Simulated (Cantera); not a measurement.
A perfectly stirred reactor is fed with C2H6 : O2 : N2 = 1 : 2.92 : 11 (molar parts), equivalence ratio 1.2, at 12800 Torr; it is adiabatic with a 300 K inlet, and is followed from long to short residence time, starting on the burning branch (τ in s: 0.14, 0.045, 0.015, 0.0049, 0.0016, 0.00053, 0.00017, 5.8e-05, 1.9e-05, 6.2e-06).

Model: GRI-Mech 3.0 (53 species, 325 reactions), integrated in Cantera. The pressure lies above the range GRI-Mech 3.0 was tuned for (to about 10 atm).

x: mole fraction; the columns are a selection and need not sum to one.

| τ (s) | T (K) | x C2H6 | x O2 | x NO | x CH4 | x C2H4 | x HCN |
|---|---|---|---|---|---|---|---|
| 0.14 | 2198 | 6.70e-8 | 2.26e-5 | 7.79e-5 | 1.42e-5 | 1.61e-7 | 7.71e-7 |
| 0.045 | 2197 | 2.02e-7 | 5.30e-5 | 0.000103 | 3.19e-5 | 4.90e-7 | 2.17e-6 |
| 0.015 | 2195 | … | … | … | … | … | … |
| 0.0049 | 2191 | 1.60e-6 | 0.000276 | 0.000174 | 9.33e-5 | 3.85e-6 | 1.10e-5 |
| 0.0016 | 2185 | 4.25e-6 | 0.000597 | 0.000211 | 0.000129 | 9.87e-6 | 1.97e-5 |
| 0.00053 | 2173 | 1.09e-5 | 0.00127 | 0.000235 | 0.000177 | 2.37e-5 | 3.23e-5 |
| 0.00017 | 2148 | 3.01e-5 | 0.00288 | 0.000225 | 0.000287 | 6.03e-5 | 4.92e-5 |
| 5.8e-5 | 2094 | 9.57e-5 | 0.00720 | 0.000141 | 0.000617 | 0.000185 | 5.60e-5 |
| 1.9e-5 | 300 | 0.0670 | 0.196 | <1e-12 | <1e-12 | <1e-12 | <1e-12 |
| 6.2e-6 | 300 | 0.0670 | 0.196 | <1e-12 | <1e-12 | <1e-12 | <1e-12 |

**Question.** Some entries are withheld; supply them.

**Answer.** 
- 0.015, x C2H6: 5.72e-7
- 0.015, x O2: 0.000122
- 0.015, x NO: 0.000136
- 0.015, x CH4: 5.91e-5
- 0.015, x C2H4: 1.40e-6
- 0.015, x HCN: 5.24e-6
